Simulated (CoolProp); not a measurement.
Vapour-liquid equilibrium of R125 (1) + CF3OCH3 (HFE-143m) (2) at -3.45 °C; x and y are mole fractions of (1).

Values from CoolProp's multi-fluid Helmholtz-energy mixture model, Lemmon 2005 and Akasaka 2012; pair parameters Bell 2016.

```
x     bubble pressure (MPa)  y at the bubble point  dew pressure at overall composition x (MPa)  liquid density (mol/L)
----  ---------------------  ---------------------  -------------------------------------------  ----------------------
0.05                 0.2426                  0.107                                       0.2338                   11.77
0.15                 0.2759                  0.289                                       0.2497                   11.72
0.25                 0.3108                  0.437                                       0.2680                   11.67
0.35                 0.3470                  0.559                                       0.2892                   11.61
0.45                 0.3841                  0.659                                       0.3142                   11.55
0.55                 0.4221                  0.743                                       0.3441                   11.49
0.65                 0.4607                  0.815                                       0.3805                   11.42
0.75                 0.4998                  0.876                                       0.4255                   11.34
0.85                 0.5396                  0.930                                       0.4824                   11.26
0.95                 0.5799                  0.978                                       0.5557                   11.17
```

No azeotrope shows between x = 0.05 and 0.95.

Pair parameters are fitted to limited data, so mixtures are less certain than the pure fluids.
